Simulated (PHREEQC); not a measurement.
PHREEQC input (ion-association model, phreeqc.dat):

```
SOLUTION 1
  temp 20
  units mol/kgw
  pH 7 charge
  C(4) 0.04
  K 0.08
END
```

Output (species under 1e-08 mol/kgw left out):

```
Initial solution 1.

-----------------------------Solution composition------------------------------

	Elements           Molality       Moles

	C(4)              4.000e-02   4.000e-02
	K                 8.000e-02   8.000e-02

----------------------------Description of solution----------------------------

                                       pH  =  11.336      Charge balance
                                       pe  =   4.000
    Specific Conductance (µS/cm,  20°C)  = 7964
                        Density (g/cm³)  =   1.00316
                               Volume (L)  =   1.00240
                        Activity of water  =   0.998
                 Ionic strength (mol/kgw)  =   1.180e-01
                       Mass of water (kg)  =   1.000e+00
                 Total alkalinity (eq/kg)  =   8.000e-02
                       Total CO2 (mol/kg)  =   4.000e-02
                       Temperature (°C)  =  20.00
                  Electrical balance (eq)  =  -8.370e-17
 Percent error, 100*(Cat-|An|)/(Cat+|An|)  =  -0.00
                               Iterations  =   9
                                  Total H  = 1.110164e+02
                                  Total O  = 5.562819e+01

----------------------------Distribution of species----------------------------

                                               Log       Log       Log    mole V
   Species          Molality    Activity  Molality  Activity     Gamma  cm³/mol

   OH-             1.974e-03   1.481e-03    -2.705    -2.829    -0.125     -3.92
   H2O             5.551e+01   9.979e-01     1.744    -0.001     0.000     18.05
C(4)          4.000e-02
   CO3-2           3.803e-02   1.406e-02    -1.420    -1.852    -0.432     -4.53
   HCO3-           1.974e-03   1.539e-03    -2.705    -2.813    -0.108     24.85
   CO2             1.667e-08   1.713e-08    -7.778    -7.766     0.012     34.19
K             8.000e-02
   K+              8.000e-02   6.029e-02    -1.097    -1.220    -0.123      9.08

------------------------------Saturation indices-------------------------------

  Phase               SI** log IAP   log K(293 K,   1 atm)

  CO2(g)           -6.36     -7.77   -1.41  CO2
  H2(g)           -30.71    -33.80   -3.09  H2
  H2O(g)           -1.63     -0.00    1.63  H2O
  O2(g)           -23.57    -26.42   -2.85  O2

**For a gas, SI = log10(fugacity). Fugacity = pressure * phi / 1 atm.
  For ideal gases, phi = 1.
```

This is a speciation only: nothing precipitates in the calculation. Rows of some solids may be left out of the saturation table. The pe isn't typed and stays at its default of 4, so the indices of metals, sulfur and redox gases mean little.
